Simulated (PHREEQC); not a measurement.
Model water analysis in mg/L, 25 °C, pH 2.61, pe 11.1:

```
constituent    mg/L
-----------  ------
Na              395
K            0.0841
Ca             24.2
Mg              140
Cl              178
S(6) as SO4    1450
Pb             15.6
Li            0.379
Mn(2)           3.2
Ni              4.8
```

Na is adjusted to close the charge balance.
Valence states are taken as typed.

All values are PHREEQC results (ion-association model, wateq4f.dat), not measurements.

Give the saturation index SI = log(IAP/K) of Morenosite (NiSO4:7H2O), Halite (NaCl), Epsomite (MgSO4:7H2O), before anything precipitates. Which could form?

Morenosite -4.51; Halite -5.81; Epsomite -2.89. All of them are undersaturated. (pH 2.61.)

A positive SI says that a solid can form, not how fast.
